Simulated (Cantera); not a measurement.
A Cantera script and its output.

```python
import numpy as np
import cantera as ct

gas = ct.Solution("gri30.yaml")
gas.TPX = 1550, 130000, {'C2H6': 0.003, 'O2': 0.0035, 'N2': 1}
reactor = ct.IdealGasConstPressureReactor(gas, energy="off", clone=False)
net = ct.ReactorNet([reactor])
net.rtol, net.atol = 1e-08, 1e-18
show = ['C2H6', 'O2', 'O', 'N2O', 'HCO', 'C2H4', 'CH2CO']
times = np.geomspace(0.0002, 200, 15)

steps = ct.SolutionArray(gas, extra=["t"])
rows = []
print(f"{'t/s':>10s}{'T/K':>9s}{'P/Pa':>11s}" + "".join(f"{s:>11s}" for s in show))
for t in times:
    while net.time < t:
        t_next = net.step()
        steps.append(gas.state, t=t_next)
    rows.append([np.interp(t, steps.t, y) for y in (steps.T, steps.P, *steps(*show).X.T)])
    print(f"{t:10.3e}{rows[-1][0]:9.1f}{rows[-1][1]:11.4g}" + "".join(f"{x:11.3e}" for x in rows[-1][2:]))
rate = np.gradient(steps.T, steps.t)
print("integrator steps:", len(steps.t))
if steps.T.max() > steps.T[0] + 200:
    print(f"time of steepest temperature rise: {steps.t[rate.argmax()]:.4e} s")
gas.TPX = 1550, 130000, {'C2H6': 0.003, 'O2': 0.0035, 'N2': 1}
gas.equilibrate("TP")
print(f"equilibrium (TP): T = {gas.T:.1f} K  " + "  ".join(f"{s} {gas[s].X[0]:.3e}" for s in show))
```

It prints:

```
       t/s      T/K       P/Pa       C2H6         O2          O        N2O        HCO       C2H4      CH2CO
 2.000e-04   1550.0    1.3e+05  7.982e-04  3.096e-03  3.096e-06  1.097e-09  2.795e-07  1.473e-03  3.129e-05
 5.365e-04   1550.0    1.3e+05  1.372e-05  1.743e-03  4.804e-06  4.554e-09  2.602e-07  6.000e-04  4.951e-05
 1.439e-03   1550.0    1.3e+05  3.445e-06  4.472e-04  6.651e-07  6.022e-09  1.561e-08  4.920e-05  7.826e-06
 3.861e-03   1550.0    1.3e+05  1.743e-06  1.657e-04  7.949e-08  4.867e-09  1.085e-09  1.695e-05  5.139e-06
 1.036e-02   1550.0    1.3e+05  6.909e-07  6.807e-05  1.398e-08  2.705e-09  1.753e-10  7.217e-06  2.889e-06
 2.779e-02   1550.0    1.3e+05  2.293e-07  2.501e-05  2.420e-09  8.920e-10  4.514e-11  3.114e-06  1.089e-06
 7.455e-02   1550.0    1.3e+05  8.227e-08  6.895e-06  3.696e-10  2.135e-10  1.823e-11  1.739e-06  3.302e-07
 2.000e-01   1550.0    1.3e+05  4.941e-08  7.484e-07  3.469e-11  1.019e-10  1.251e-11  1.439e-06  1.431e-07
 5.365e-01   1550.0    1.3e+05  4.274e-08  3.644e-09  4.277e-12  8.054e-11  1.186e-11  1.400e-06  1.195e-07
 1.439e+00   1550.0    1.3e+05  3.607e-08  1.039e-12  3.957e-12  5.859e-11  1.184e-11  1.370e-06  1.110e-07
 3.861e+00   1550.0    1.3e+05  2.781e-08  9.105e-13  3.811e-12  4.047e-11  1.222e-11  1.307e-06  9.894e-08
 1.036e+01   1550.0    1.3e+05  2.007e-08  7.497e-13  3.650e-12  4.903e-11  1.334e-11  1.193e-06  7.800e-08
 2.779e+01   1550.0    1.3e+05  1.198e-08  5.224e-13  3.370e-12  7.165e-11  1.559e-11  9.742e-07  4.748e-08
 7.455e+01   1550.0    1.3e+05  4.896e-09  3.062e-13  2.991e-12  7.880e-11  1.897e-11  6.248e-07  2.010e-08
 2.000e+02   1550.0    1.3e+05  1.215e-09  1.690e-13  2.582e-12  6.514e-11  2.231e-11  2.527e-07  5.559e-09
integrator steps: 2041
equilibrium (TP): T = 1550.0 K  C2H6 1.236e-22  O2 9.645e-14  O 2.145e-12  N2O 9.098e-14  HCO 2.466e-11  C2H4 1.971e-18  CH2CO 3.053e-16
```

Model: GRI-Mech 3.0 (53 species, 325 reactions), integrated in Cantera.
